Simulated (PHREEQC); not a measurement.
# Brine: an equilibrium model

A solution holds 0.0043 mol NaOH and 0.089 mol MgCl2 per kg of water, at 9.8 °C. Closed to the air; pH follows from the charge balance.

Equilibrium calculation in PHREEQC: ion-association model, wateq4f.dat.

Each row changes one thing in this solution. Precipitation was switched off in this run.

```tsv
case	pH	ionic strength (mol/kgw)	Mg+2 (mol/kgw)	MgOH+ (mol/kgw)	SI of Brucite (Mg(OH)2)
as made	11.08	0.264	0.0852	0.00380	+2.69
NaOH from 0.0043 to 0.0086 mol/kgw	11.39	0.261	0.0814	0.00757	+3.31
NaOH left out	6.76	0.267	0.0890	1.93e-7	-5.91
temperature from 9.8 to 10 °C	11.07	0.264	0.0852	0.00381	+2.69
temperature from 9.8 to 35 °C	10.10	0.264	0.0851	0.00392	+2.43
MgCl2 from 0.089 to 0.0089 mol/kgw	11.78	0.0265	0.00664	0.00226	+3.24
NaOH from 0.0043 to 0.00645 mol/kgw	11.26	0.262	0.0833	0.00569	+3.05
diluted 2-fold with water	11.00	0.132	0.0427	0.00177	+2.30
```

Some of these states are supersaturated (in Brucite, for instance). At this temperature some constants are extrapolated from 25 °C, and those without enthalpy data are left unchanged.
